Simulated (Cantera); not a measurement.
**Gas activation for diamond growth**

An isothermal, constant-pressure homogeneous reactor starts with CH4 : H2 : CO2 : N2 = 0.029 : 1 : 0.0064 : 0.0039 (molar parts), at 2575 K and 5300 Pa.

Computed with Cantera and GRI-Mech 3.0 (53 species, 325 reactions). GRI-Mech 3.0 stops at C3 and has no aromatics, soot or wall deposition, so with more carbon than oxygen in the feed, carbon stays in small species such as C2H2 where larger ones or solid carbon would form.

```csv
t (s),x CH4,x H2,x CO2,x CO,x HCO,x C2H,x H2O2
0.000500,0.00589,0.932,0.000294,0.00592,2.62e-7,2.54e-5,<1e-12
0.000946,0.00206,0.929,9.06e-6,0.00650,1.40e-7,4.07e-5,<1e-12
0.00179,0.000727,0.924,5.44e-6,0.00708,7.01e-8,5.08e-5,<1e-12
0.00339,0.000357,0.918,4.77e-6,0.00814,4.34e-8,5.77e-5,<1e-12
0.00642,0.000208,0.909,3.05e-6,0.00970,2.76e-8,6.41e-5,<1e-12
0.0121,8.39e-5,0.897,7.67e-7,0.0110,1.54e-8,7.36e-5,<1e-12
0.0230,1.66e-5,0.879,1.56e-8,0.0113,1.25e-8,9.04e-5,<1e-12
0.0435,6.36e-6,0.859,4.34e-11,0.0112,1.14e-8,0.000111,<1e-12
0.0823,4.69e-6,0.843,3.33e-11,0.0111,1.06e-8,0.000127,<1e-12
0.156,4.26e-6,0.838,3.07e-11,0.0111,1.04e-8,0.000133,<1e-12
0.295,4.22e-6,0.837,3.03e-11,0.0111,1.04e-8,0.000133,<1e-12
0.558,4.22e-6,0.837,2.99e-11,0.0111,1.04e-8,0.000132,<1e-12
1.06,4.21e-6,0.837,2.93e-11,0.0111,1.04e-8,0.000132,<1e-12
2.00,4.20e-6,0.837,2.85e-11,0.0111,1.04e-8,0.000131,<1e-12
```
x: mole fraction; the columns are a selection and need not sum to one.

Equilibrium at this temperature and pressure: CH4 3.99e-6, H2 0.837, CO2 2.53e-11, CO 0.0111, HCO 1.04e-8, C2H 0.000111, H2O2 <1e-12 (gas phase only).
